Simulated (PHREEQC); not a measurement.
Part of a PHREEQC output (ion-association model, wateq4f.dat) (species under 1e-09 mol/kgw left out):

```
Initial solution 1.

-----------------------------Solution composition------------------------------

	Elements           Molality       Moles

	F                 4.400e-02   4.400e-02
	Na                4.200e-02   4.200e-02
	Si                2.800e-04   2.800e-04

----------------------------Description of solution----------------------------

                                       pH  =   4.824      Charge balance
                                       pe  =   4.000
                        Activity of water  =   0.999
                 Ionic strength (mol/kgw)  =   4.164e-02
                       Mass of water (kg)  =   1.000e+00
                 Total alkalinity (eq/kg)  =  -2.000e-03
                       Temperature (°C)  =  25.00
                  Electrical balance (eq)  =  -2.082e-17
 Percent error, 100*(Cat-|An|)/(Cat+|An|)  =  -0.00
                               Iterations  =  11
                                  Total H  = 1.110133e+02
                                  Total O  = 5.550622e+01

----------------------------Distribution of species----------------------------

                                               Log       Log       Log    mole V
   Species          Molality    Activity  Molality  Activity     Gamma  cm³/mol

   H+              1.743e-05   1.501e-05    -4.759    -4.824    -0.065      0.00
   H2O             5.551e+01   9.986e-01     1.744    -0.001     0.000     18.07
F             4.400e-02
   F-              4.068e-02   3.351e-02    -1.391    -1.475    -0.084     (0)
   HF              7.469e-04   7.541e-04    -3.127    -3.123     0.004     (0)
   NaF             6.583e-04   6.646e-04    -3.182    -3.177     0.004     (0)
   SiF6-2          2.788e-04   1.360e-04    -3.555    -3.867    -0.312     (0)
   HF2-            1.177e-04   9.694e-05    -3.929    -4.013    -0.084     (0)
   H2F2            1.468e-06   1.482e-06    -5.833    -5.829     0.004     (0)
Na            4.200e-02
   Na+             4.134e-02   3.447e-02    -1.384    -1.463    -0.079     (0)
   NaF             6.583e-04   6.646e-04    -3.182    -3.177     0.004     (0)
Si            2.800e-04
   SiF6-2          2.788e-04   1.360e-04    -3.555    -3.867    -0.312     (0)
   H4SiO4          1.233e-06   1.245e-06    -5.909    -5.905     0.004     (0)

------------------------------Saturation indices-------------------------------

  Phase               SI** log IAP   log K(298 K,   1 atm)

  Chalcedony       -2.35     -5.90   -3.55  SiO2
  Cristobalite     -2.32     -5.90   -3.59  SiO2
  H2(g)           -17.65    -20.80   -3.15  H2
  H2O(g)           -1.51     -0.00    1.51  H2O
  O2(g)           -47.89    -50.79   -2.89  O2
  Quartz           -1.92     -5.90   -3.98  SiO2
  Silicagel        -2.89     -5.90   -3.02  SiO2
  SiO2(a)          -3.19     -5.90   -2.71  SiO2

**For a gas, SI = log10(fugacity). Fugacity = pressure * phi / 1 atm.
  For ideal gases, phi = 1.
```

Question: What share of the F does its main species hold, and what mean charge does dissolved F carry?

Answer: F- holds 92 % of the F; over all its species the charge per F is -0.94.

No solid was allowed to form. SiF6-2 is the database's only silicon fluoride. Rows of some solids may be left out of the saturation table. The pe isn't typed and stays at its default of 4, so the indices of metals, sulfur and redox gases mean little.
